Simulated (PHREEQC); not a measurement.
PHREEQC input (ion-association model, wateq4f.dat):

```
SOLUTION_MASTER_SPECIES
  An  An-  0  An  62.0  # stands for a non-complexing anion
SOLUTION_SPECIES
  An- = An-
    -log_k 0
    -gamma 3.0 0
PHASES
  Fix_H+
    H+ = H+
    -log_k 0
SOLUTION 1
  temp 25
  units mmol/kgw
  pH 7 charge
  F 0.032
  Na 300.032
  Cl 0.42
  Pb 0.21
  An 300
END
SELECTED_OUTPUT 1
  -reset false
  -pH true
  -pe true
  -ionic_strength true
  -water true
  -totals Cl F Na Pb
  -molalities Hfo_wOH Hfo_wOH2+ Hfo_wO- Hfo_sOH Hfo_sOH2+ Hfo_sO- Hfo_sOPb+ Hfo_wOPb+ Hfo_wF Hfo_wOHF-
  -saturation_indices PbF2 Matlockite Litharge Cotunnite Laurionite Halite
USER_PUNCH 1
  -headings sigma psi
  10 PUNCH EDL("sigma", "Hfo"), EDL("psi", "Hfo")
PRINT
  -reset false
USE solution 1
SURFACE 1
  Hfo_wOH 0.000208989 600 0.093
  Hfo_sOH 5.22472e-06
EQUILIBRIUM_PHASES 1
  Fix_H+ -4 HAn 10
    -force_equality true
  O2(g) -0.68 10
END
# ... the last block is repeated for the other 12 points of pH, with NaOH or the acid as the point needs
```

Selected output (columns that matter, 13 of 13 rows; pH added in front):

```
pH	mu	F	Na	Pb	m_Hfo_wOH	m_Hfo_wOH2+	m_Hfo_wO-	si_PbF2	si_Matlockite	si_Litharge	si_Cotunnite	si_Halite	sigma	psi
4	0.30087	2.3838e-05	0.30003	0.00020504	1.0835e-05	0.00018986	1.4166e-08	-6.5165	-3.2073	-8.9531	-6.5482	-5.7896	0.33636	0.12106
4.67	0.30075	2.4653e-05	0.30003	0.00020264	3.4131e-05	0.00016519	1.6155e-07	-6.4358	-3.1696	-7.6184	-6.5533	-5.7896	0.29509	0.11448
5.33	0.30064	2.6815e-05	0.30003	0.00017855	6.7454e-05	0.00010917	9.5479e-07	-6.4057	-3.1821	-6.3539	-6.6086	-5.7894	0.23716	0.10358
6	0.30049	2.8786e-05	0.30011	0.00010819	7.4511e-05	3.0513e-05	4.1683e-06	-6.5611	-3.3696	-5.234	-6.8281	-5.7889	0.21722	0.099249
6.67	0.30044	2.9985e-05	0.30019	6.2889e-05	4.7312e-05	3.6232e-06	1.4153e-05	-6.7725	-3.5988	-4.1416	-7.0752	-5.7886	0.23287	0.10269
7.33	0.30042	3.1136e-05	0.30023	4.421e-05	1.9494e-05	3.1371e-07	2.7751e-05	-6.9433	-3.786	-3.0253	-7.2787	-5.7884	0.23777	0.10372
8	0.30041	3.1741e-05	0.30026	4.0932e-05	6.4002e-06	2.4397e-08	3.8463e-05	-7.1485	-3.9996	-1.9074	-7.5006	-5.7883	0.22545	0.10109
8.67	0.30041	3.1926e-05	0.3003	4.9573e-05	2.5526e-06	2.9179e-09	5.1157e-05	-7.5847	-4.4382	-1.0086	-7.9417	-5.7882	0.18883	0.092397
9.33	0.30045	3.1978e-05	0.30036	6.506e-05	1.4116e-06	6.729e-10	6.784e-05	-8.3118	-5.166	-0.4172	-8.6702	-5.7881	0.13329	0.075824
10	0.30059	3.1994e-05	0.30053	8.0497e-05	9.0174e-07	2.2228e-10	8.3803e-05	-9.2212	-6.0756	0.013	-9.58	-5.7879	0.079017	0.053133
10.67	0.30119	3.1998e-05	0.30117	9.5969e-05	8.3725e-07	1.6165e-10	9.9343e-05	-10.481	-7.3352	0.0936	-10.84	-5.7871	0.025396	0.019775
11.33	0.30382	3.2e-05	0.30378	0.00011551	1.5532e-06	4.677e-10	0.00011817	-12.35	-9.2037	-0.4538	-12.708	-5.784	-0.040956	-0.030686
12	0.3157	3.2e-05	0.31563	0.00015584	4.0519e-06	2.411e-09	0.000156	-14.669	-11.522	-1.4273	-15.025	-5.7701	-0.17611	-0.087819
```

Along this series the solution becomes supersaturated in solids that the run did not let form, among them Litharge.
